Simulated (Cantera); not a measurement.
What does this Cantera script print?

```python
import numpy as np
import cantera as ct

gas_names = """
    CL Li N2 CL2
""".split()
cond_names = """
    LiCL(s) LiCL(L) Li(cr) Li(L) Li3N(s)
""".split()


# ... load() reads the species with a 1 bar reference pressure and builds the phases ...
species = {s.name: s for s in load("nasa_gas.yaml", gas_names) + load("nasa_condensed.yaml", cond_names)}
# Each term lists the table entries of one substance; the one whose range holds T is used.
reactions = {
    'LiCl = Li + Cl(g)':
        [(-1, ['LiCL(s)', 'LiCL(L)']), (1, ['Li(cr)', 'Li(L)']), (1, ['CL'])],
    'Li(g) + Cl(g) = LiCl':
        [(-1, ['Li']), (-1, ['CL']), (1, ['LiCL(s)', 'LiCL(L)'])],
    'N2(g) + 6 Li(g) = 2 Li3N':
        [(-1, ['N2']), (-6, ['Li']), (2, ['Li3N(s)'])],
    'N2(g) + 6 LiCl = 3 Cl2(g) + 2 Li3N':
        [(-1, ['N2']), (-6, ['LiCL(s)', 'LiCL(L)']), (3, ['CL2']), (2, ['Li3N(s)'])],
}


def pick(names, T):
    return next(species[n] for n in names if species[n].thermo.min_temp <= T <= species[n].thermo.max_temp)


results = []
for label, terms in reactions.items():
    print(label)
    print("     T/K   dH/kJ  dS/(J/K)   dG/kJ   log10 K")
    for T in [300, 475, 525, 575, 625, 675]:
        used = [(nu, pick(names, T)) for nu, names in terms]
        dH = sum(nu * s.thermo.h(T) for nu, s in used) / 1e6
        dS = sum(nu * s.thermo.s(T) for nu, s in used) / 1e3
        dG = dH - T * dS / 1e3
        logK = -dG * 1e6 / (ct.gas_constant * T * np.log(10))
        results.append((label, T, dH, dS, dG, logK, [s.name for _, s in used]))
        print(f"{T:8g} {dH:8.1f} {dS:8.1f} {dG:8.1f} {logK:8.2f}")
```

Output:

```
LiCl = Li + Cl(g)
     T/K   dH/kJ  dS/(J/K)   dG/kJ   log10 K
     300    529.6    135.0    489.1   -85.15
     475    532.4    141.2    465.3   -51.17
     525    532.4    141.1    458.3   -45.60
     575    532.3    140.9    451.2   -40.99
     625    532.1    140.7    444.2   -37.12
     675    531.9    140.3    437.2   -33.83
Li(g) + Cl(g) = LiCl
     T/K   dH/kJ  dS/(J/K)   dG/kJ   log10 K
     300   -688.8   -244.6   -615.5   107.16
     475   -687.5   -241.3   -572.9    63.00
     525   -687.0   -240.3   -560.9    55.80
     575   -686.5   -239.3   -548.9    49.86
     625   -685.9   -238.3   -537.0    44.88
     675   -685.2   -237.3   -525.1    40.63
N2(g) + 6 Li(g) = 2 Li3N
     T/K   dH/kJ  dS/(J/K)   dG/kJ   log10 K
     300  -1284.9   -899.0  -1015.2   176.76
     475  -1281.9   -891.9   -858.3    94.38
     525  -1279.9   -887.9   -813.8    80.97
     575  -1277.5   -883.4   -769.5    69.90
     625  -1274.6   -878.6   -725.5    60.63
     675  -1271.2   -873.4   -681.6    52.75
N2(g) + 6 LiCl = 3 Cl2(g) + 2 Li3N
     T/K   dH/kJ  dS/(J/K)   dG/kJ   log10 K
     300   2120.3    246.7   2046.3  -356.28
     475   2110.5    220.6   2005.7  -220.56
     525   2108.1    215.8   1994.8  -198.47
     575   2105.9    211.8   1984.1  -180.24
     625   2103.8    208.4   1973.6  -164.94
     675   2101.9    205.4   1963.3  -151.92
```

Standard-state values (1 bar) from the NASA 1993 polynomials, evaluated with Cantera. Condensed species are held in their standard states even where they would react or evaporate.
